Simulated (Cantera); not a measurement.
A closed system holds: 1 mol C2H2, 1.1 mol O2, 0.6 mol N2, held at 1125 K.

Equilibrium computed with Cantera from the NASA thermochemical tables; the gas is ideal and each condensed phase is pure. Candidate condensed phases: C, C6H6, C7H8, C8H18, H2O; 136 gas species. The ideal-gas law is rough above about 30 bar. Rates play no part.

Problem. Which condensed phases are stable at each of these points (P (Pa)): 10, 72, 520, 3700, 27000, 190000, 1400000, 10000000?

Solution. 
```csv
P (Pa),condensed phases,C condensed (%)
10,gas only,0.0
72,gas only,0.0
520,gas only,0.0
3700,gas only,0.0
27000,gas only,0.0
190000,gas only,0.0
1400000,C(graphite),17.7
10000000,C(graphite),36.5
```

From 10.0 Pa to 1.90 bar nothing is condensed. From 14.0 bar to 100 bar the condensed part is C(graphite).
